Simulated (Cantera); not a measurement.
Charge: 1 mol CO, 2.5 mol NH₃, held at 1.70 bar.

Method: chemical equilibrium by Gibbs-energy minimisation in Cantera with the NASA 1993 tables (ideal gas, pure condensed phases). Candidate condensed phases: C, C₆H₆, C₇H₈, C₈H₁₈, H₂O; 136 gas species. The numbers say what is thermodynamically allowed, not how fast it happens.

Q: At 923 K, list the 5 most abundant gas species with their mole fractions, and the condensed phases.

A: H₂ 0.482, N₂ 0.250, CH₄ 0.0918, H₂O 0.0848, CO 0.0671. Condensed: C(graphite).
